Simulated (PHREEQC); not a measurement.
0.43 g of hydrous ferric oxide (600 m²/g; 0.2 weak and 0.005 strong sites per Fe, Dzombak-Morel constants, diffuse double layer) in 1 kg of water with 0.05 mol/kgw of an inert sodium salt and 0.00012 mol/kgw SrCl2, 9.2e-06 mol/kgw CaCl2 and 3.5e-05 mol/kgw CuSO4, at 25 °C; the pH is set by adding NaOH or the inert anion's acid. Oxygen alone is held at its pressure in air (log pO2 = -0.68). CO2 from the air is kept out. No solid was allowed to form.

The numbers come from PHREEQC with the ion-association model, wateq4f.dat.

| pH | Sr sorbed (%) | Ca sorbed (%) | S sorbed (%) |
|---|---|---|---|
| 4 | 0.0 | 0.0 | 99.6 |
| 4.67 | 0.0 | 0.0 | 98.9 |
| 5.33 | 0.0 | 0.0 | 95.7 |
| 6 | 0.0 | 0.0 | 78.6 |
| 6.67 | 0.1 | 0.1 | 34.0 |
| 7.33 | 0.7 | 0.8 | 5.2 |
| 8 | 5.7 | 7.5 | 0.4 |
| 8.67 | 20.7 | 38.6 | 0.0 |
| 9.33 | 58.7 | 85.1 | 0.0 |
| 10 | 92.9 | 98.3 | 0.0 |
| 10.67 | 99.3 | 99.8 | 0.0 |
| 11.33 | 99.9 | 100.0 | 0.0 |
| 12 | 100.0 | 100.0 | 0.0 |

Along this series the solution becomes supersaturated in solids that the run did not let form, among them Tenorite. The database's constant for dissolved Cu(OH)2 is higher than later reviews accept.
